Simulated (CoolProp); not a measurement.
Properties of CF3OCH3 (HFE-143m) along the isotherm 50.05 °C.

The numbers come from the reference Helmholtz-energy equation of state, Akasaka 2012 in CoolProp.

```
p (MPa)   phase  cp (kJ/(kg K))  cv (kJ/(kg K))  Joule-Thomson coefficient (K/MPa)  isothermal compressibility (1/MPa)
-------  ------  --------------  --------------  ---------------------------------  ----------------------------------
0.72        gas           1.107          0.9344                              20.05                               1.649
1.44     liquid           1.594           1.020                             0.2328                             0.01011
2.16     liquid           1.574           1.018                             0.1894                            0.009314
2.88     liquid           1.557           1.016                             0.1521                            0.008660
3.6      liquid           1.542           1.016                             0.1194                            0.008108
4.32     liquid           1.529           1.015                            0.09057                            0.007634
5.04     liquid           1.517           1.015                            0.06476                            0.007221
5.76     liquid           1.507           1.015                            0.04150                            0.006857
6.48     liquid           1.497           1.015                            0.02039                            0.006534
7.2      liquid           1.489           1.015                           0.001105                            0.006244
```
